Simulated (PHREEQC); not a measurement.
PHREEQC input (ion-association model, phreeqc.dat):

```
SOLUTION 1
  temp 88
  pressure 500
  units mol/kgw
  pH 7 charge
  F 0.023
  Si 0.0025
  P 0.0019
  N(5) 0.058
END
```

Output (species under 1e-08 mol/kgw left out):

```
Initial solution 1.

-----------------------------Solution composition------------------------------

	Elements           Molality       Moles

	F                 2.300e-02   2.300e-02
	N(5)              5.800e-02   5.800e-02
	P                 1.900e-03   1.900e-03
	Si                2.500e-03   2.500e-03

----------------------------Description of solution----------------------------

                                       pH  =   1.309      Charge balance
                                       pe  =   4.000
    Specific Conductance (µS/cm,  88°C)  = 55786
                        Density (g/cm³)  =   0.99045
                               Volume (L)  =   1.01421
                        Activity of water  =   0.998
                 Ionic strength (mol/kgw)  =   5.901e-02
                       Mass of water (kg)  =   1.000e+00
                 Total alkalinity (eq/kg)  =  -8.290e-02
                       Temperature (°C)  =  88.00
                           Pressure (atm)  = 500.00
                  Electrical balance (eq)  =   8.296e-13
 Percent error, 100*(Cat-|An|)/(Cat+|An|)  =   0.00
                               Iterations  =  14
                                  Total H  = 1.111074e+02
                                  Total O  = 5.569695e+01

----------------------------Distribution of species----------------------------

                                               Log       Log       Log    mole V
   Species          Molality    Activity  Molality  Activity     Gamma  cm³/mol

   H+              5.879e-02   4.904e-02    -1.231    -1.309    -0.079      0.00
   H2O             5.551e+01   9.976e-01     1.744    -0.001     0.000     18.23
F             2.300e-02
   HF              2.154e-02   2.183e-02    -1.667    -1.661     0.006     14.37
   SiF6-2          2.167e-04   8.856e-05    -3.664    -4.053    -0.389     41.56
   F-              1.410e-04   1.103e-04    -3.851    -3.957    -0.106     -1.47
   HF2-            1.078e-05   8.555e-06    -4.967    -5.068    -0.100     22.44
N(5)          5.800e-02
   NO3-            5.800e-02   4.503e-02    -1.237    -1.347    -0.110     31.56
P             1.900e-03
   H3PO4           1.692e-03   1.715e-03    -2.772    -2.766     0.006     46.60
   H2PO4-          2.079e-04   1.671e-04    -3.682    -3.777    -0.095     30.69
Si            2.500e-03
   H4SiO4          2.283e-03   2.315e-03    -2.641    -2.636     0.006     49.31
   SiF6-2          2.167e-04   8.856e-05    -3.664    -4.053    -0.389     41.56

------------------------------Saturation indices-------------------------------

  Phase               SI** log IAP   log K(361 K, 500 atm)

  Chalcedony        0.24     -2.63   -2.87  SiO2
  H2(g)           -10.87    -14.20   -3.33  H2
  H2O(g)           -0.06     -0.00    0.06  H2O
  O2(g)           -44.23    -47.58   -3.35  O2
  Quartz            0.51     -2.63   -3.14  SiO2
  SiO2(a)          -0.26     -2.63   -2.38  SiO2

**For a gas, SI = log10(fugacity). Fugacity = pressure * phi / 1 atm.
  For ideal gases, phi = 1.
```

No solid was allowed to form. Saturation is exceeded, for instance for Quartz (slow to form), Chalcedony (slow to form); the values hold only as long as no solid forms. Species that the database lacks are ignored. Under pressure, the constants of complexes without a molar volume in the database are unreliable. At this temperature some constants are extrapolated from 25 °C, and those without enthalpy data are left unchanged. SiF6-2 is the database's only silicon fluoride. Rows of some solids may be left out of the saturation table. The pe isn't typed and stays at its default of 4, so the indices of metals, sulfur and redox gases mean little. Solids whose constants lack an enthalpy keep their 25 °C log K in the table. Solids without a molar volume get a wrong pressure term in the table.
